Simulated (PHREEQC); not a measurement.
PHREEQC input (ion-association model, phreeqc.dat):

```
SOLUTION 1
  temp 25
  units mol/kgw
  pH 7 charge
  P 0.0013
  K 0.0013
  F 0.066
END
```

Output (species under 1e-08 mol/kgw left out):

```
Initial solution 1.

-----------------------------Solution composition------------------------------

	Elements           Molality       Moles

	F                 6.600e-02   6.600e-02
	K                 1.300e-03   1.300e-03
	P                 1.300e-03   1.300e-03

----------------------------Description of solution----------------------------

                                       pH  =   2.182      Charge balance
                                       pe  =   4.000
    Specific Conductance (µS/cm,  25°C)  = 2779
                        Density (g/cm³)  =   0.99774
                               Volume (L)  =   1.00376
                        Activity of water  =   0.999
                 Ionic strength (mol/kgw)  =   8.454e-03
                       Mass of water (kg)  =   1.000e+00
                 Total alkalinity (eq/kg)  =  -6.600e-02
                       Temperature (°C)  =  25.00
                  Electrical balance (eq)  =   4.390e-13
 Percent error, 100*(Cat-|An|)/(Cat+|An|)  =   0.00
                               Iterations  =   9
                                  Total H  = 1.110810e+02
                                  Total O  = 5.551142e+01

----------------------------Distribution of species----------------------------

                                               Log       Log       Log    mole V
   Species          Molality    Activity  Molality  Activity     Gamma  cm³/mol

   H+              7.154e-03   6.572e-03    -2.145    -2.182    -0.037      0.00
   H2O             5.551e+01   9.987e-01     1.744    -0.001     0.000     18.07
F             6.600e-02
   HF              5.685e-02   5.696e-02    -1.245    -1.244     0.001     12.50
   F-              6.372e-03   5.779e-03    -2.196    -2.238    -0.042     -1.26
   HF2-            1.390e-03   1.263e-03    -2.857    -2.899    -0.042     22.12
K             1.300e-03
   K+              1.300e-03   1.179e-03    -2.886    -2.928    -0.042      9.06
P             1.300e-03
   H2PO4-          6.915e-04   6.302e-04    -3.160    -3.201    -0.040     33.27
   H3PO4           6.085e-04   6.097e-04    -3.216    -3.215     0.001     47.41

------------------------------Saturation indices-------------------------------

  Phase               SI** log IAP   log K(298 K,   1 atm)

  H2(g)           -12.41    -15.51   -3.10  H2
  H2O(g)           -1.50     -0.00    1.50  H2O
  O2(g)           -58.46    -61.35   -2.89  O2

**For a gas, SI = log10(fugacity). Fugacity = pressure * phi / 1 atm.
  For ideal gases, phi = 1.
```

No solid was allowed to form. Rows of some solids may be left out of the saturation table. The pe isn't typed and stays at its default of 4, so the indices of metals, sulfur and redox gases mean little. The printed conductance leaves out ions that have no diffusion coefficient in the database.
